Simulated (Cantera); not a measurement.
Mixture: C2H4 : O2 : N2 = 1 : 2.31 : 8.68 (molar parts), at 101000 Pa, adiabatic and at constant pressure. Ignition delay is the time to a rise of 400 K.

Computed with Cantera and GRI-Mech 3.0 (53 species, 325 reactions). GRI-Mech 3.0 was tuned for natural gas; its chemistry of ethylene as a main component is partial and can be far from experiment.

What does this change do: pressure from 101000 Pa to 1000000 Pa?


| quantity | before | after |
|---|---|---|
| delay at 1225 K | 0.283 ms | 0.510 ms |
| delay at 1325 K | 81.9 µs | 57.1 µs |
| delay at 1425 K | 42.4 µs | 10.9 µs |
| delay at 1525 K | 26.6 µs | 4.40 µs |
| delay at 1625 K | 18.5 µs | 2.53 µs |
| delay at 1725 K | 13.6 µs | 1.69 µs |
| apparent activation energy between 1525 and 1725 K | 73 kJ/mol | 100 kJ/mol |
